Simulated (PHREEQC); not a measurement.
**Brine: an equilibrium model**

Consider water at 25 °C with 4.5 mol NaCl, 0.27 mol MgSO4 and 0.7 mol LiCl per kg of water. Closed to the air; pH follows from the charge balance.

The numbers come from PHREEQC with the Pitzer model, pitzer.dat.

Task: Give the saturation index SI = log(IAP/K) of Mirabilite (Na2SO4:10H2O), Epsomite (MgSO4:7H2O), Kieserite (MgSO4:H2O), Bischofite (MgCl2:6H2O), Hexahydrite (MgSO4:6H2O), before anything precipitates. Which could form?

Result: Mirabilite -0.88; Epsomite -1.62; Kieserite -2.52; Bischofite -4.20; Hexahydrite -1.78. All of them are undersaturated.
